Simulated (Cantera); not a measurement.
A perfectly stirred reactor is fed with C2H4 : O2 : N2 = 1 : 2 : 7.52 (molar parts), at 1.01 bar; it is adiabatic with a 673 K inlet, and is followed from long to short residence time, starting on the burning branch (τ in s: 0.1, 0.049, 0.024, 0.011, 0.0055, 0.0027, 0.0013, 0.00062, 0.0003, 0.00014, 6.9e-05).

Model: GRI-Mech 3.0 (53 species, 325 reactions), integrated in Cantera. GRI-Mech 3.0 was tuned for natural gas; its chemistry of ethylene as a main component is partial and can be far from experiment.

What does this change do: O2 2 to 1.5 parts?


```json
[
 {"quantity": "blow-out, bracketed by the residence times tried", "before": "burning at 69.0 µs, the shortest tried", "after": "burning at 69.0 µs, the shortest tried"},
 {"quantity": "x(C2H4) at τ = 0.100 s", "before": "7.88e-7", "after": "2.61e-5"},
 {"quantity": "x(O2) at τ = 0.100 s", "before": "0.000165", "after": "0.000141"},
 {"quantity": "x(NO) at τ = 0.100 s", "before": "0.000532", "after": "5.11e-5"},
 {"quantity": "x(HCN) at τ = 0.100 s", "before": "2.21e-6", "after": "0.000170"},
 {"quantity": "x(H2O2) at τ = 0.100 s", "before": "9.90e-9", "after": "1.03e-9"},
 {"quantity": "x(C2H4) at τ = 2.70 ms", "before": "1.62e-5", "after": "0.000284"},
 {"quantity": "x(O2) at τ = 2.70 ms", "before": "0.000892", "after": "0.00164"},
 {"quantity": "x(NO) at τ = 2.70 ms", "before": "0.000639", "after": "4.47e-5"},
 {"quantity": "x(HCN) at τ = 2.70 ms", "before": "2.34e-5", "after": "0.000386"},
 {"quantity": "x(H2O2) at τ = 2.70 ms", "before": "2.70e-8", "after": "1.86e-8"}
]
```
